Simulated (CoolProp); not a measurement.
A single-stage vapour-compression cycle with the fluid: evaporating at 228.15 K (dew point), condensing at 295.15 K (bubble point), superheat 10 K, subcooling 5 K, compressor efficiency 0.8, no pressure losses. The same conditions are run with several fluids, on thermodynamics alone (safety and materials aside).

The numbers come from the reference Helmholtz-energy equation of state of each fluid (C3F8 (R218): Lemmon 2006; propane: Lemmon 2009; R124: de Vries 1995; sulfur dioxide: Gao 2016; R1123: Akasaka 2020; CH3F (R41): Lemmon 2006) in CoolProp.

```csv
fluid,cooling COP,pressure ratio,discharge temperature (K),refrigerating effect (kJ/kg),volumetric capacity (kJ/m³)
C3F8 (R218),1.62,11.6,295.1,50.8,344
propane,2.09,9.90,335.5,293,599
R124,2.11,17.5,325.7,121,168
sulfur dioxide,2.04,22.2,493.7,341,177
R1123,1.90,9.01,339.9,133,1270
CH3F (R41),1.80,7.51,399.3,298,2680
```

The compression ends wet for: C3F8 (R218).
